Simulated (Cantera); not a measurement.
## Thermodynamics of hydrogen reduction and annealing atmospheres, feed FeS + H₂

Feed: 1 mol FeS, a varied amount of H₂, held at 0.0100 bar.

Equilibrium computed with Cantera from the NASA thermochemical tables; the gas is ideal and each condensed phase is pure. Candidate condensed phases: Fe, FeS, FeS₂, S; 8 gas species. Mutual solubility and eutectic melting of coexisting phases are not modelled. FeS: taken at fixed stoichiometry. Equilibrium is a limit: real reactors are often held back by kinetics, nucleation or transport.

Problem. Map the stable condensed phases over T = 400, 550, 700, 850, 1000, 1150, 1300, 1450, 1600, 1750, 1900 °C and n(H₂) in mol = 260, 350, 430, 520, 610, 690, 780, 860, 950, 1000, 1100, 1200.

Solution. 
```
T in °C \ n(H₂) in mol
          260  350  430  520  610  690  780  860  950 1000 1100 1200
   1900     A    A    A    A    A    A    A    A    A    A    A    A
   1750     A    A    A    A    A    A    A    A    A    A    A    A
   1600     A    A    A    A    A    A    A    A    A    A    A    A
   1450     B    B    B    B    B    B    B    B    B    B    A    A
   1300     B    B    B    B    B    B    B    B    B    B    B    B
   1150     B    B    B    B    B    B    B    B    B    B    B    B
   1000     B    B    B    B    B    B    B    B    B    B    B    B
    850     C    C    B    B    B    B    B    B    B    B    B    B
    700     C    C    C    C    C    C    C    C    C    C    C    B
    550     C    C    C    C    C    C    C    C    C    C    C    C
    400     C    C    C    C    C    C    C    C    C    C    C    C
```
A: gas only; B: Fe; C: Fe + FeS.
